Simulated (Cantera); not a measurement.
Source: NASA polynomial tables (part measured, part estimated), evaluated in Cantera. Values are per mole of reaction as written; species without (g) are pure solids or liquids, kept so even where they would boil at 1 bar.

Between 725 and 1225 K, where is each reaction favourable under standard conditions?
- 3 N2O(g) + 8 Cr ⇌ Cr2O3 + 6 CrN
- 3 NO2(g) + 5 Cr2O3 ⇌ 3 CrN + 7 CrO3(g)
- 3 NO(g) + 7 Cr2O3 ⇌ 3 Cr2N + 8 CrO3(g)


- 3 N2O(g) + 8 Cr ⇌ Cr2O3 + 6 CrN: ΔG° is -1706 kJ at 725 K and -1471 kJ at 1225 K; it stays negative (K > 1). ΔH° is -2042 kJ and ΔS° -466 J/K at 1225 K.
- 3 NO2(g) + 5 Cr2O3 ⇌ 3 CrN + 7 CrO3(g): ΔG° is 2574 kJ at 725 K and 2202 kJ at 1225 K; it stays positive (K < 1). ΔH° is 3089 kJ and ΔS° 724 J/K at 1225 K.
- 3 NO(g) + 7 Cr2O3 ⇌ 3 Cr2N + 8 CrO3(g): ΔG° is 4169 kJ at 725 K and 3685 kJ at 1225 K; it stays positive (K < 1). ΔH° is 4845 kJ and ΔS° 948 J/K at 1225 K.
